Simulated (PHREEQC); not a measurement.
Predominance of Cd at 25 °C: total Cd 0.003 mol/kgw, in an inert sodium salt; pH is set by adding NaOH or an inert acid, and the ionic strength runs from 0.025 to 0.42 mol/kgw over the map. No CO2 enters from the air. The second axis is log10 of total C(4) in mol/kgw; Cd is present as Cd, under 0.21 atm of O2. Only these solids could form: Cd(OH)2, Otavite.  Each point names the form that holds most of the Cd.

The numbers come from PHREEQC with the ion-association model, wateq4f.dat.

```
log total C(4) | pH from 2 to 12 in steps of 0.83
    -1 | 1112222222223
 -1.33 | 1111222222223
 -1.67 | 1111222222223
    -2 | 1111222222223
 -2.33 | 1111222222223
 -2.67 | 1111122222233
    -3 | 1111111133333
 -3.33 | 1111111133333
 -3.67 | 1111111133333
    -4 | 1111111133333
 -4.33 | 1111111133333
 -4.67 | 1111111133333
    -5 | 1111111133333
```

Key: 1 = Cd+2, 2 = Otavite (solid), 3 = Cd(OH)2 (solid).

Phases and species missing from the database can't appear, and slow reactions may keep a real system off this map.
